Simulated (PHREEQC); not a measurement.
## Nickel, zinc or cadmium bath: speciation

Consider water at 20 °C with 0.0081 mol ZnCl2, 0.00066 mol H3BO3 and 0.0042 mol FeSO4 per kg of water. Closed to the air; pH follows from the charge balance.

All values are PHREEQC results (ion-association model, phreeqc.dat), not measurements.

Give the saturation index SI = log(IAP/K) of Zn(OH)2(e) (Zn(OH)2), Melanterite (FeSO4:7H2O), before anything precipitates. Which could form?

Zn(OH)2(e) -2.59; Melanterite -3.30. All of them are undersaturated. (pH 5.68.)
